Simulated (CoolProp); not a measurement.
A simple Rankine cycle with diethyl ether: condensing at 320.15 K, boiler at 1.91 MPa, turbine inlet 442 K, turbine efficiency 0.8, pump efficiency 0.7, no recuperator. Each further row changes one setting.

Computed with CoolProp (reference Helmholtz-energy equation of state, Thol 2014).

| case | thermal efficiency (%) | net work (kJ/kg) | heat in (kJ/kg) | turbine exit temperature (K) | volume ratio over the turbine |
|---|---|---|---|---|---|
| as stated | 14.3 | 76.2 | 532 | 378.6 | 14.2 |
| turbine inlet 462 K | 14.2 | 82.8 | 583 | 401.3 | 13.4 |
| condensing temperature 312.15 K | 15.4 | 84.6 | 551 | 373.6 | 18.4 |
| boiler pressure 1.34 MPa | 12.7 | 70.4 | 553 | 392.1 | 9.05 |
| turbine efficiency 0.7 | 12.4 | 66.2 | 532 | 383.8 | 14.4 |
